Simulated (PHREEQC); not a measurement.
Model water analysis in mg/L, 10 °C, pH 7.23, pe -1.6:

```
constituent          mg/L
------------------  -----
Na                   11.3
K                    3.71
Ca                   5.25
Mg                   7.25
Cl                   22.6
S(6) as SO4          25.7
Alkalinity as HCO3   17.5
Ba                   1.18
N(-3) as NH4        0.122
```

Valence states are taken as typed.

Model: ion-association model, phreeqc.dat, run in PHREEQC.

No solid was allowed to form.

Task: Estimate the specific conductance, charge-balance error.

Result: specific conductance 117 µS/cm; charge-balance error 0.3 %.

Task: In which forms is S present?

Result: SO4-2 95 %, MgSO4 2.9 %, CaSO4 1.3 % of the S.

Examples of supersaturated solids here: Barite. Others may be too. Away from 25 °C the constants follow the database's enthalpies or fits; those with neither stay at their 25 °C values.
